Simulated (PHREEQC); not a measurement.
Predominance of Cd at 25 °C: total Cd 0.004 mol/kgw, in an inert sodium salt; pH is set by adding NaOH or an inert acid, and the ionic strength runs from 0.12 to 0.65 mol/kgw over the map. No CO2 enters from the air. The second axis is log10 of total C(4) in mol/kgw; Cd is present as Cd, under 0.21 atm of O2. Solids allowed: Cd(OH)2, Otavite. Others were left out.  Each point names the form that holds most of the Cd.

Model: ion-association model, wateq4f.dat, run in PHREEQC.

```
log total C(4) | pH from 1 to 13 in steps of 1
    -1 | a a a a c c c c c c c b b
 -1.42 | a a a a c c c c c c c b b
 -1.83 | a a a a c c c c c c c b b
 -2.25 | a a a a a c c c c c c b b
 -2.67 | a a a a a c c c c c b b b
 -3.08 | a a a a a a a a b b b b b
  -3.5 | a a a a a a a a b b b b b
 -3.92 | a a a a a a a a b b b b b
 -4.33 | a a a a a a a a b b b b b
 -4.75 | a a a a a a a a b b b b b
 -5.17 | a a a a a a a a b b b b b
 -5.58 | a a a a a a a a b b b b b
    -6 | a a a a a a a a b b b b b
```

Key: a = Cd+2, b = Cd(OH)2 (solid), c = Otavite (solid).

Phases and species missing from the database can't appear, and slow reactions may keep a real system off this map.
